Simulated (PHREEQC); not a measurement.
Part of a PHREEQC output (Pitzer model, pitzer.dat) (species under 1e-09 mol/kgw left out):

```
Initial solution 1.

-----------------------------Solution composition------------------------------

	Elements           Molality       Moles

	C(4)              1.300e-03   1.300e-03
	Mg                5.800e-04   5.800e-04
	Na                2.600e-03   2.600e-03
	S(6)              5.800e-04   5.800e-04

----------------------------Description of solution----------------------------

                                       pH  =  10.528      Charge balance
                                       pe  =   4.000
    Specific Conductance (µS/cm,  25°C)  = 432
                        Density (g/cm³)  =   0.99726
                               Volume (L)  =   1.00296
                        Activity of water  =   1.000
                 Ionic strength (mol/kgw)  =   5.231e-03
                       Mass of water (kg)  =   1.000e+00
                 Total alkalinity (eq/kg)  =   2.600e-03
                       Total CO2 (mol/kg)  =   1.300e-03
                       Temperature (°C)  =  25.00
                  Electrical balance (eq)  =   3.083e-14
 Percent error, 100*(Cat-|An|)/(Cat+|An|)  =   0.00
                               Iterations  =  14
                         Gamma iterations  =   3
                      Osmotic coefficient  =   0.94975
                         Density of water  =   0.99704
                                  Total H  = 1.110132e+02
                                  Total O  = 5.551282e+01

----------------------------Distribution of species----------------------------

                                                    MacInnes  MacInnes
                                MacInnes       Log       Log       Log    mole V
   Species          Molality    Activity  Molality  Activity     Gamma  cm³/mol

   OH-             3.698e-04   3.416e-04    -3.432    -3.466    -0.034     -4.06
   H2O             5.551e+01   9.999e-01     1.744    -0.000     0.000     18.07
C(4)          1.300e-03
   CO3-2           7.711e-04   5.651e-04    -3.113    -3.248    -0.135     -3.60
   HCO3-           3.867e-04   3.656e-04    -3.413    -3.437    -0.024     24.79
   MgCO3           1.421e-04   1.421e-04    -3.847    -3.847     0.000    -17.09
   CO2             2.376e-08   2.378e-08    -7.624    -7.624     0.000     34.43
Mg            5.800e-04
   Mg+2            4.210e-04   2.968e-04    -3.376    -3.528    -0.152    -21.69
   MgCO3           1.421e-04   1.421e-04    -3.847    -3.847     0.000    -17.09
   MgOH+           1.691e-05   1.555e-05    -4.772    -4.808    -0.036     (0)
Na            2.600e-03
   Na+             2.600e-03   2.407e-03    -2.585    -2.618    -0.033     -1.42
S(6)          5.800e-04
   SO4-2           5.800e-04   4.187e-04    -3.237    -3.378    -0.142     14.57

------------------------------Saturation indices-------------------------------

  Phase               SI** log IAP   log K(298 K,   1 atm)

  Brucite           0.42    -10.46  -10.88  Mg(OH)2
  Burkeite        -24.94    -25.71   -0.77  Na6CO3(SO4)2
  CO2(g)           -6.16     -7.62   -1.47  CO2
  Epsomite         -5.06     -6.91   -1.85  MgSO4:7H2O
  H2O(g)           -1.50     -0.00    1.50  H2O
  Hexahydrite      -5.34     -6.91   -1.57  MgSO4:6H2O
  Kieserite        -6.64     -6.91   -0.27  MgSO4:H2O
  Leonhardite      -6.02     -6.91   -0.89  MgSO4:4H2O
  Magnesite         1.06     -6.78   -7.83  MgCO3
  Mirabilite       -7.38     -8.62   -1.24  Na2SO4:10H2O
  Nahcolite        -5.65    -16.39  -10.74  NaHCO3
  Natron           -7.66     -8.49   -0.82  Na2CO3:10H2O
  Pentahydrite     -5.62     -6.91   -1.28  MgSO4:5H2O
  Thenardite       -8.31     -8.61   -0.30  Na2SO4
  Trona           -13.50    -24.88  -11.38  Na3H(CO3)2:2H2O

**For a gas, SI = log10(fugacity). Fugacity = pressure * phi / 1 atm.
  For ideal gases, phi = 1.
```

### Question
What share of the Mg does its main species hold, and what mean charge does dissolved Mg carry?

### Answer
Mg+2 holds 73 % of the Mg; over all its species the charge per Mg is 1.48.

Precipitation was switched off in this run. The solution is supersaturated, for example in Brucite, Magnesite (slow to form), so a real one may precipitate; this is no full list. Complexes and solids missing from the database can't appear. Rows of some solids may be left out of the saturation table. The pe isn't typed and stays at its default of 4, so the indices of metals, sulfur and redox gases mean little.
